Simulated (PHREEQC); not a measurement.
# Brine

Consider water at 25 °C with 1.3 mol MgCl2 and 0.024 mol H3BO3 per kg of water. Closed to the air; pH follows from the charge balance.

All values are PHREEQC results (Pitzer model, pitzer.dat), not measurements.

Task: Give the saturation index SI = log(IAP/K) of Bischofite (MgCl2:6H2O), Boric_acid,s (B(OH)3), before anything precipitates. Which could form?

Result: Bischofite -4.40; Boric_acid,s -1.38. All of them are undersaturated. (pH 4.42.)

In brines, pH and single-ion activities rest on the MacInnes convention.

A positive SI says that a solid can form, not how fast.
